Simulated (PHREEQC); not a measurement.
Part of a PHREEQC output (ion-association model, wateq4f.dat) (species under 1e-09 mol/kgw left out):

```
Initial solution 1.

-----------------------------Solution composition------------------------------

	Elements           Molality       Moles

	C(4)              1.969e-03   1.969e-03  Equilibrium with CO2(g)
	F                 1.400e-04   1.400e-04
	Li                1.700e-03   1.700e-03
	Na                7.000e-05   7.000e-05

----------------------------Description of solution----------------------------

                                       pH  =   7.012      Charge balance
                                       pe  =   4.000
                        Activity of water  =   1.000
                 Ionic strength (mol/kgw)  =   1.771e-03
                       Mass of water (kg)  =   1.000e+00
                 Total alkalinity (eq/kg)  =   1.630e-03
                       Total CO2 (mol/kg)  =   1.969e-03
                       Temperature (°C)  =  25.00
                  Electrical balance (eq)  =  -1.068e-16
 Percent error, 100*(Cat-|An|)/(Cat+|An|)  =  -0.00
                               Iterations  =   5
                                  Total H  = 1.110141e+02
                                  Total O  = 5.551178e+01

----------------------------Distribution of species----------------------------

                                               Log       Log       Log    mole V
   Species          Molality    Activity  Molality  Activity     Gamma  cm³/mol

   OH-             1.078e-07   1.028e-07    -6.968    -6.988    -0.020     (0)
   H+              1.017e-07   9.737e-08    -6.992    -7.012    -0.019      0.00
   H2O             5.551e+01   9.999e-01     1.744    -0.000     0.000     18.07
C(4)          1.969e-03
   HCO3-           1.628e-03   1.555e-03    -2.788    -2.808    -0.020     (0)
   CO2             3.403e-04   3.405e-04    -3.468    -3.468     0.000     (0)
   CO3-2           9.001e-07   7.489e-07    -6.046    -6.126    -0.080     (0)
   NaHCO3          5.835e-08   5.837e-08    -7.234    -7.234     0.000     (0)
F             1.400e-04
   F-              1.400e-04   1.335e-04    -3.854    -3.874    -0.020     (0)
   HF              1.949e-08   1.950e-08    -7.710    -7.710     0.000     (0)
   NaF             5.127e-09   5.129e-09    -8.290    -8.290     0.000     (0)
Li            1.700e-03
   Li+             1.700e-03   1.624e-03    -2.770    -2.789    -0.020     (0)
Na            7.000e-05
   Na+             6.994e-05   6.676e-05    -4.155    -4.176    -0.020     (0)
   NaHCO3          5.835e-08   5.837e-08    -7.234    -7.234     0.000     (0)
   NaF             5.127e-09   5.129e-09    -8.290    -8.290     0.000     (0)

------------------------------Saturation indices-------------------------------

  Phase               SI** log IAP   log K(298 K,   1 atm)

  CO2(g)           -2.00     -3.47   -1.47  CO2
  H2(g)           -22.02    -25.17   -3.15  H2
  H2O(g)           -1.51     -0.00    1.51  H2O
  Nahcolite        -6.44     -6.98   -0.55  NaHCO3
  Natron          -13.17    -14.48   -1.31  Na2CO3:10H2O
  O2(g)           -39.14    -42.03   -2.89  O2
  Thermonatrite   -14.60    -14.48    0.12  Na2CO3:H2O
  Trona           -20.67    -21.46   -0.80  NaHCO3:Na2CO3:2H2O

**For a gas, SI = log10(fugacity). Fugacity = pressure * phi / 1 atm.
  For ideal gases, phi = 1.
```

Question: What share of the C does its main species hold, and what mean charge does dissolved C carry?

Answer: HCO3- holds 83 % of the C; over all its species the charge per C is -0.83.

This is a speciation only: nothing precipitates in the calculation. Rows of some solids may be left out of the saturation table. The pe isn't typed and stays at its default of 4, so the indices of metals, sulfur and redox gases mean little.
